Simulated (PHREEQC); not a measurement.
PHREEQC input (Pitzer model, pitzer.dat):

```
SOLUTION 1
  temp 35
  units mol/kgw
  pH 7 charge
  Br 3.2
  Na 3.2
  Cl 12.2
  Sr 1.4
  Mg 4.7
END
```

Output (species under 1e-08 mol/kgw left out):

```
Initial solution 1.

-----------------------------Solution composition------------------------------

	Elements           Molality       Moles

	Br                3.200e+00   3.200e+00
	Cl                1.220e+01   1.220e+01
	Mg                4.700e+00   4.700e+00
	Na                3.200e+00   3.200e+00
	Sr                1.400e+00   1.400e+00

----------------------------Description of solution----------------------------

                                       pH  =   1.307      Charge balance
                                       pe  =   4.000
    Specific Conductance (µS/cm,  35°C)  = 169612
                        Density (g/cm³)  =   1.42816
                               Volume (L)  =   1.39949
                        Activity of water  =   0.189
                 Ionic strength (mol/kgw)  =   2.150e+01
                       Mass of water (kg)  =   1.000e+00
                 Total alkalinity (eq/kg)  =   3.890e-15
                       Temperature (°C)  =  35.00
                  Electrical balance (eq)  =   1.155e-14
 Percent error, 100*(Cat-|An|)/(Cat+|An|)  =   0.00
                               Iterations  =  35
                         Gamma iterations  =  13
                      Osmotic coefficient  =   3.74513
                         Density of water  =   0.99403
                                  Total H  = 1.110125e+02
                                  Total O  = 5.550623e+01

----------------------------Distribution of species----------------------------

                                                    MacInnes  MacInnes
                                MacInnes       Log       Log       Log    mole V
   Species          Molality    Activity  Molality  Activity     Gamma  cm³/mol

   H+              1.148e-05   4.936e-02    -4.940    -1.307     3.633      0.00
   H2O             5.551e+01   1.889e-01     1.744    -0.724     0.000     18.12
Br            3.200e+00
   Br-             3.200e+00   9.704e+00     0.505     0.987     0.482     26.36
Cl            1.220e+01
   Cl-             1.220e+01   1.149e+01     1.086     1.060    -0.026     21.32
Mg            4.700e+00
   Mg+2            4.700e+00   1.000e+03     0.672     6.721     6.049    -11.47
   MgOH+           1.148e-05   7.273e-05    -4.940    -4.138     0.802     (0)
Na            3.200e+00
   Na+             3.200e+00   4.083e+02     0.505     2.611     2.106      3.48
Sr            1.400e+00
   Sr+2            1.400e+00   1.000e+03     0.146     5.027     4.881     65.57

------------------------------Saturation indices-------------------------------

  Phase               SI** log IAP   log K(308 K,   1 atm)

  Bischofite        0.03      4.50    4.47  MgCl2:6H2O
  Brucite          -8.71    -19.47  -10.76  Mg(OH)2
  H2O(g)           -1.98     -0.72    1.26  H2O
  Halite            2.07      3.67    1.60  NaCl
  MgCl2_2H2O       -6.36      7.39   13.75  MgCl2:2H2O
  MgCl2_4H2O       -0.83      5.95    6.78  MgCl2:4H2O

**For a gas, SI = log10(fugacity). Fugacity = pressure * phi / 1 atm.
  For ideal gases, phi = 1.
```

Precipitation was switched off in this run. The solution is supersaturated, for example in Halite, so a real one may precipitate; this is no full list. Species that the database lacks are ignored. Rows of some solids may be left out of the saturation table. The pe isn't typed and stays at its default of 4, so the indices of metals, sulfur and redox gases mean little. Solids whose constants lack an enthalpy keep their 25 °C log K in the table.
